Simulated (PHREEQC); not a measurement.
Part of a PHREEQC output (ion-association model, phreeqc.dat) (species under 1e-09 mol/kgw left out):

```
Initial solution 1.

-----------------------------Solution composition------------------------------

	Elements           Molality       Moles

	C(4)              1.300e-03   1.300e-03
	Cl                2.600e-04   2.600e-04
	K                 1.300e-03   1.300e-03
	Li                2.600e-04   2.600e-04
	N(-3)             1.000e-02   1.000e-02

----------------------------Description of solution----------------------------

                                       pH  =   9.466      Charge balance
                                       pe  =   4.000
    Specific Conductance (µS/cm,  62°C)  = 600
                        Density (g/cm³)  =   0.98219
                               Volume (L)  =   1.01846
                        Activity of water  =   1.000
                 Ionic strength (mol/kgw)  =   2.414e-03
                       Mass of water (kg)  =   1.000e+00
                 Total alkalinity (eq/kg)  =   1.130e-02
                       Total CO2 (mol/kg)  =   1.300e-03
                       Temperature (°C)  =  62.00
                  Electrical balance (eq)  =   8.768e-14
 Percent error, 100*(Cat-|An|)/(Cat+|An|)  =   0.00
                               Iterations  =   7
                                  Total H  = 1.110444e+02
                                  Total O  = 5.551045e+01

----------------------------Distribution of species----------------------------

                                               Log       Log       Log    mole V
   Species          Molality    Activity  Molality  Activity     Gamma  cm³/mol

   OH-             3.329e-04   3.140e-04    -3.478    -3.503    -0.025     -3.98
   H2O             5.551e+01   9.998e-01     1.744    -0.000     0.000     18.34
C(4)          1.300e-03
   HCO3-           1.038e-03   9.808e-04    -2.984    -3.008    -0.025     25.80
   CO3-2           2.611e-04   2.079e-04    -3.583    -3.682    -0.099     -6.30
   CO2             6.585e-07   6.589e-07    -6.181    -6.181     0.000     36.30
Cl            2.600e-04
   Cl-             2.600e-04   2.452e-04    -3.585    -3.610    -0.025     18.03
K             1.300e-03
   K+              1.300e-03   1.226e-03    -2.886    -2.911    -0.025      9.77
Li            2.600e-04
   Li+             2.600e-04   2.457e-04    -3.585    -3.610    -0.025     -2.23
N(-3)         1.000e-02
   NH3             9.407e-03   9.412e-03    -2.027    -2.026     0.000     24.78
   NH4+            5.933e-04   5.590e-04    -3.227    -3.253    -0.026     18.23

------------------------------Saturation indices-------------------------------

  Phase               SI** log IAP   log K(335 K,   1 atm)

  CO2(g)           -4.38     -6.18   -1.80  CO2
  H2(g)           -27.09    -30.22   -3.14  H2
  H2O(g)           -0.67     -0.00    0.67  H2O
  NH3(g)           -3.15     -2.03    1.13  NH3
  O2(g)           -18.24    -21.31   -3.07  O2
  Sylvite          -7.59     -6.52    1.06  KCl

**For a gas, SI = log10(fugacity). Fugacity = pressure * phi / 1 atm.
  For ideal gases, phi = 1.
```

What share of the N does its main species hold, and what mean charge does dissolved N carry?

NH3 holds 94 % of the N; over all its species the charge per N is 0.06.

This is a speciation only: nothing precipitates in the calculation. Away from 25 °C the constants follow the database's enthalpies or fits; those with neither stay at their 25 °C values. Rows of some solids may be left out of the saturation table. The pe isn't typed and stays at its default of 4, so the indices of metals, sulfur and redox gases mean little. Solids whose constants lack an enthalpy keep their 25 °C log K in the table.
